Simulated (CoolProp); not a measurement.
The fluid at 405.35 K and 18.1 MPa (stagnation) flows isentropically through a choked orifice. The same conditions are run with several fluids, on thermodynamics alone (safety and materials aside).

Computed with CoolProp (reference Helmholtz-energy equation of state of each fluid (R1123: Akasaka 2020; R22: Kamei 1995; R125: Lemmon 2005; nitrogen: Span 2000; carbonyl sulfide: Lemmon 2006)).

**Question.** Rank R1123, R22, R125, nitrogen, carbonyl sulfide by throat to inlet pressure ratio, highest first.

**Answer.** R1123 (0.509), nitrogen (0.504), R125 (0.466), R22 (0.339), carbonyl sulfide (0.323)

```json
[
 {"fluid": "R1123", "mass flux (kg/(m² s))": "86900", "throat temperature (K)": "376.4"},
 {"fluid": "R22", "mass flux (kg/(m² s))": "122000", "throat temperature (K)": "375.7"},
 {"fluid": "R125", "mass flux (kg/(m² s))": "106000", "throat temperature (K)": "382.8"},
 {"fluid": "nitrogen", "mass flux (kg/(m² s))": "36000", "throat temperature (K)": "331.7"},
 {"fluid": "carbonyl sulfide", "mass flux (kg/(m² s))": "117000", "throat temperature (K)": "373.8"}
]
```
